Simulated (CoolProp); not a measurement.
A single-stage vapour-compression cycle with the fluid: evaporating at 279.15 K (dew point), condensing at 322.15 K (bubble point), superheat 5 K, subcooling 5 K, compressor efficiency 0.7, no pressure losses. The same conditions are run with several fluids, on thermodynamics alone (safety and materials aside).

Values from CoolProp's reference Helmholtz-energy equation of state of each fluid (chlorine: Thol 2021; R134a: Tillner-Roth 1994; R365MFC: Lemmon 2016; R125: Lemmon 2005; n-pentane: Thol 2019; R1123: Akasaka 2020).

### Question
Rank chlorine, R134a, R365MFC, R125, n-pentane, R1123 by cooling COP, highest first.

### Answer
n-pentane (3.99), R365MFC (3.92), chlorine (3.86), R134a (3.73), R125 (3.15), R1123 (3.05)

```csv
fluid,pressure ratio,discharge temperature (K),refrigerating effect (kJ/kg),volumetric capacity (kJ/m³)
chlorine,3.17,409.6,227,3260
R134a,3.55,341.4,144,2490
R365MFC,5.57,326.8,156,245
R125,3.07,335.4,80.1,3930
n-pentane,4.84,331.2,300,298
R1123,2.87,346.1,106,5900
```
